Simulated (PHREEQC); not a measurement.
PHREEQC input (ion-association model, wateq4f.dat):

```
SOLUTION 1
  temp 15
  units mol/kgw
  pH 7 charge
  S(6) 0.0076
  Ca 0.0076
END
```

Output (species under 1e-08 mol/kgw left out):

```
Initial solution 1.

-----------------------------Solution composition------------------------------

	Elements           Molality       Moles

	Ca                7.600e-03   7.600e-03
	S(6)              7.600e-03   7.600e-03

----------------------------Description of solution----------------------------

                                       pH  =   7.195      Charge balance
                                       pe  =   4.000
                        Activity of water  =   1.000
                 Ionic strength (mol/kgw)  =   2.274e-02
                       Mass of water (kg)  =   1.000e+00
                 Total alkalinity (eq/kg)  =  -7.275e-18
                       Temperature (°C)  =  15.00
                  Electrical balance (eq)  =  -1.049e-12
 Percent error, 100*(Cat-|An|)/(Cat+|An|)  =  -0.00
                               Iterations  =   4
                                  Total H  = 1.110124e+02
                                  Total O  = 5.553662e+01

----------------------------Distribution of species----------------------------

                                               Log       Log       Log    mole V
   Species          Molality    Activity  Molality  Activity     Gamma  cm³/mol

   OH-             8.188e-08   7.058e-08    -7.087    -7.151    -0.065     (0)
   H+              7.204e-08   6.385e-08    -7.142    -7.195    -0.052      0.00
   H2O             5.551e+01   9.998e-01     1.744    -0.000     0.000     18.03
Ca            7.600e-03
   Ca+2            5.684e-03   3.278e-03    -2.245    -2.484    -0.239     (0)
   CaSO4           1.916e-03   1.926e-03    -2.718    -2.715     0.002     (0)
S(6)          7.600e-03
   SO4-2           5.684e-03   3.243e-03    -2.245    -2.489    -0.244     (0)
   CaSO4           1.916e-03   1.926e-03    -2.718    -2.715     0.002     (0)
   HSO4-           1.884e-08   1.634e-08    -7.725    -7.787    -0.062     (0)

------------------------------Saturation indices-------------------------------

  Phase               SI** log IAP   log K(288 K,   1 atm)

  Gypsum           -0.39     -4.97   -4.58  CaSO4:2H2O
  H2(g)           -22.39    -25.49   -3.11  H2
  H2O(g)           -1.78     -0.00    1.78  H2O
  O2(g)           -41.92    -44.73   -2.81  O2
  Portlandite     -11.68     11.91   23.59  Ca(OH)2

**For a gas, SI = log10(fugacity). Fugacity = pressure * phi / 1 atm.
  For ideal gases, phi = 1.
```

This is a speciation only: nothing precipitates in the calculation. Rows of some solids may be left out of the saturation table. The pe isn't typed and stays at its default of 4, so the indices of metals, sulfur and redox gases mean little. Solids whose constants lack an enthalpy keep their 25 °C log K in the table.
